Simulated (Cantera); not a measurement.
What does this Cantera script print?

```python
import numpy as np
import cantera as ct

gas_names = [...]  # 140 gases of nasa_gas.yaml made of C, Fe, H, N, O
cond_names = """
    C(gr) C6H6(L) C7H8(L) C8H18(L),n-octa Fe(a) Fe(c) Fe(d) Fe(L) FeC5O5(L) FeO(s) FeO(L) Fe(OH)2(s)
    Fe(OH)3(s) Fe2O3(s) Fe3O4(s) H2O(s) H2O(L)
""".split()


# ... load() reads the species with a 1 bar reference pressure and builds the phases ...
atoms = {
    'Fe': {'Fe': 1},
    'NH3': {'N': 1, 'H': 3},
    'CO': {'C': 1, 'O': 1},
}
top_T = {'C(gr)': 4500, 'Fe2O3(s)': 1830, 'Fe3O4(s)': 1870}  # K; cautious upper limits of use, not melting points


# ... equilibrate(T, P, feed) seeds the gas with the atoms and calls Mixture.equilibrate('TP', solver="vcs", rtol=1e-11, max_steps=5000) ...
results = []
feed = {'Fe': 1, 'NH3': 4.9, 'CO': 0.55}  # mol
P = 133.322  # Pa
for T in [823, 873, 923, 973, 1023, 1073, 1123, 1173, 1223, 1273, 1323, 1373, 1423]:
    mix = equilibrate(T, P, feed)
    results.append((T, P, feed, dict(zip(mix.species_names, mix.species_moles))))

top = {s: max(r[3][s] / sum(r[3][g] for g in gas_names) for r in results) for s in gas_names}
cols = sorted((s for s in top if top[s] > 0.001), key=lambda s: -top[s])[:5]
seen = [c for c in cond_names if any(r[3].get(c, 0) > 1e-12 for r in results)]
print("log10 of partial pressures in bar; condensed amounts in mol")
print(f"{'T/K':>10s}" + "".join(f"{s[:9]:>10s}" for s in cols + seen))
for T, P, feed, n in results:
    ng = sum(n[g] for g in gas_names)
    print(f"{T:10.4g}" + "".join(f"{np.log10(max(n[s] / ng * P / 1e5, 1e-99)):10.3f}" for s in cols)
          + "".join(f"{n.get(c, 0):10.4g}" for c in seen))
```

Output:

```
log10 of partial pressures in bar; condensed amounts in mol
       T/K        H2        N2        CO     C(gr)     Fe(a)     Fe(c)
       823    -3.024    -3.500    -4.157  0.002087         1         0
       873    -3.024    -3.501    -4.152         0         1         0
       923    -3.024    -3.501    -4.151         0         1         0
       973    -3.024    -3.501    -4.150         0         1         0
      1023    -3.024    -3.501    -4.150         0         1         0
      1073    -3.024    -3.501    -4.150         0         1         0
      1123    -3.024    -3.501    -4.150         0         1         0
      1173    -3.024    -3.501    -4.150         0         1         0
      1223    -3.024    -3.501    -4.150         0         0         1
      1273    -3.024    -3.501    -4.150         0         0         1
      1323    -3.024    -3.501    -4.150         0         0         1
      1373    -3.024    -3.501    -4.150         0         0    0.9999
      1423    -3.024    -3.501    -4.150         0         0    0.9998
```

Method: chemical equilibrium by Gibbs-energy minimisation in Cantera with the NASA 1993 tables (ideal gas, pure condensed phases). Condensed phases not in the tables: cementite and carbon dissolved in iron.
